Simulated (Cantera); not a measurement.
A Cantera script and its output.

```python
import numpy as np
import cantera as ct

gas = ct.Solution("gri30.yaml")
gas.TPX = 525, 101325, {'C2H4': 1, 'O2': 2.14, 'N2': 8.06}
flame = ct.FreeFlame(gas, width=0.04)
flame.set_refine_criteria(ratio=3, slope=0.08, curve=0.16)
flame.transport_model = "mixture-averaged"
flame.solve(loglevel=0, auto=True)
flame.transport_model = "multicomponent"
flame.soret_enabled = False
flame.solve(loglevel=0, refine_grid=True)
z, T = flame.grid, flame.T
thick = (T[-1] - T[0]) / np.gradient(T, z).max()
show = ['C2H4', 'O2', 'C2H', 'CO', 'CH4', 'NO']
print(f"laminar burning velocity  {flame.velocity[0] * 100:.3f} cm/s")
print(f"burnt temperature         {T[-1]:.1f} K")
print(f"thermal thickness         {thick * 1e3:.4f} mm")
print(f"grid points               {len(z)}")
z0 = z[flame.heat_release_rate.argmax()]
print(f"{'z/mm':>9s}{'T/K':>9s}{'u/(m/s)':>9s}" + "".join(f"{s:>11s}" for s in show))
rows = []
for k in (-3, -2, -1.5, -1, -0.5, -0.25, 0, 0.25, 0.5, 1, 2, 4, 8):
    zz = z0 + k * thick
    rows.append([k * thick, np.interp(zz, z, T), np.interp(zz, z, flame.velocity),
                 *(np.interp(zz, z, flame.X[gas.species_index(s)]) for s in show)])
    print(f"{rows[-1][0] * 1e3:9.3f}{rows[-1][1]:9.1f}{rows[-1][2]:9.3f}" + "".join(f"{x:11.3e}" for x in rows[-1][3:]))
```

It prints:

```
laminar burning velocity  202.825 cm/s
burnt temperature         2378.7 K
thermal thickness         0.2273 mm
grid points               146
     z/mm      T/K  u/(m/s)       C2H4         O2        C2H         CO        CH4         NO
   -0.682    525.0    2.029  8.925e-02  1.910e-01 -1.928e-19  5.060e-07  4.950e-08  1.119e-11
   -0.455    525.2    2.032  8.914e-02  1.907e-01  6.607e-19  8.936e-06  7.768e-07  2.000e-10
   -0.341    526.7    2.042  8.893e-02  1.902e-01  2.583e-18  6.893e-05  5.357e-06  1.574e-09
   -0.227    540.1    2.106  8.822e-02  1.881e-01  6.554e-17  6.482e-04  4.448e-05  1.612e-08
   -0.114    780.0    3.106  7.823e-02  1.667e-01  4.819e-11  1.335e-02  7.438e-04  5.964e-07
   -0.057   1193.4    4.866  5.419e-02  1.273e-01  7.683e-08  4.281e-02  1.876e-03  2.726e-06
    0.000   1624.1    6.796  2.266e-02  7.978e-02  4.133e-06  8.297e-02  1.977e-03  8.156e-06
    0.057   1927.4    8.197  4.705e-03  4.369e-02  2.089e-05  1.123e-01  1.028e-03  1.968e-05
    0.114   2092.7    8.945  4.869e-04  2.246e-02  2.099e-05  1.235e-01  3.279e-04  3.709e-05
    0.227   2183.8    9.314  1.515e-06  7.077e-03  1.812e-06  1.189e-01  1.574e-05  6.967e-05
    0.455   2211.5    9.385  3.189e-11  2.917e-03  3.466e-09  1.086e-01  2.595e-08  9.382e-05
    0.909   2236.4    9.464  3.563e-15  2.207e-03  6.641e-13  1.057e-01  4.076e-12  1.039e-04
    1.818   2268.9    9.579 -7.136e-18  1.691e-03  8.081e-17  1.056e-01  3.328e-14  1.129e-04
```

Computed with Cantera and GRI-Mech 3.0 (53 species, 325 reactions). GRI-Mech 3.0 was tuned for natural gas; its chemistry of ethylene as a main component is partial and can be far from experiment. Burning velocities carry a grid error of a few per cent, more on coarse grids.
